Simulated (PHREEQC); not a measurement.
PHREEQC input (ion-association model, phreeqc.dat):

```
SOLUTION 1
  temp 35
  units mol/kgw
  pH 7 charge
  S(6) 0.1444
  Zn 0.12
  Mg 0.0054
END
```

Output (species under 1e-12 mol/kgw left out):

```
Initial solution 1.

-----------------------------Solution composition------------------------------

	Elements           Molality       Moles

	Mg                5.400e-03   5.400e-03
	S(6)              1.444e-01   1.444e-01
	Zn                1.200e-01   1.200e-01

----------------------------Description of solution----------------------------

                                       pH  =   1.927      Charge balance
                                       pe  =   4.000
    Specific Conductance (µS/cm,  35°C)  = 16238
                        Density (g/cm³)  =   1.01473
                               Volume (L)  =   1.00706
                        Activity of water  =   0.996
                 Ionic strength (mol/kgw)  =   2.656e-01
                       Mass of water (kg)  =   1.000e+00
                 Total alkalinity (eq/kg)  =  -3.800e-02
                       Temperature (°C)  =  35.00
                  Electrical balance (eq)  =  -1.649e-11
 Percent error, 100*(Cat-|An|)/(Cat+|An|)  =  -0.00
                               Iterations  =  10
                                  Total H  = 1.110504e+02
                                  Total O  = 5.608382e+01

----------------------------Distribution of species----------------------------

                                               Log       Log       Log    mole V
   Species          Molality    Activity  Molality  Activity     Gamma  cm³/mol

   H+              1.507e-02   1.182e-02    -1.822    -1.927    -0.106      0.00
   OH-             2.594e-12   1.763e-12   -11.586   -11.754    -0.168     -3.05
   H2O             5.551e+01   9.965e-01     1.744    -0.002     0.000     18.12
Mg            5.400e-03
   MgSO4           2.757e-03   2.931e-03    -2.560    -2.533     0.027      6.17
   Mg+2            2.643e-03   8.362e-04    -2.578    -3.078    -0.500    -21.11
S(6)          1.444e-01
   SO4-2           4.522e-02   1.165e-02    -1.345    -1.934    -0.589     17.48
   ZnSO4           4.456e-02   4.737e-02    -1.351    -1.324     0.027     20.32
   HSO4-           2.293e-02   1.679e-02    -1.640    -1.775    -0.135     41.29
   Zn(SO4)2-2      1.447e-02   4.164e-03    -1.840    -2.380    -0.541     -2.43
   MgSO4           2.757e-03   2.931e-03    -2.560    -2.533     0.027      6.17
Zn            1.200e-01
   Zn+2            6.097e-02   1.610e-02    -1.215    -1.793    -0.578    -24.93
   ZnSO4           4.456e-02   4.737e-02    -1.351    -1.324     0.027     20.32
   Zn(SO4)2-2      1.447e-02   4.164e-03    -1.840    -2.380    -0.541     -2.43
   ZnOH+           4.233e-09   3.101e-09    -8.373    -8.509    -0.135     (0)

------------------------------Saturation indices-------------------------------

  Phase               SI** log IAP   log K(308 K,   1 atm)

  H2(g)           -11.93    -15.05   -3.12  H2
  H2O(g)           -1.26     -0.00    1.26  H2O
  O2(g)           -56.21    -59.17   -2.96  O2
  Zn(OH)2(e)       -9.44      2.06   11.50  Zn(OH)2

**For a gas, SI = log10(fugacity). Fugacity = pressure * phi / 1 atm.
  For ideal gases, phi = 1.
```

Precipitation was switched off in this run. Complexes and solids missing from the database can't appear. Rows of some solids may be left out of the saturation table. The pe isn't typed and stays at its default of 4, so the indices of metals, sulfur and redox gases mean little. The printed conductance leaves out ions that have no diffusion coefficient in the database. Solids whose constants lack an enthalpy keep their 25 °C log K in the table.
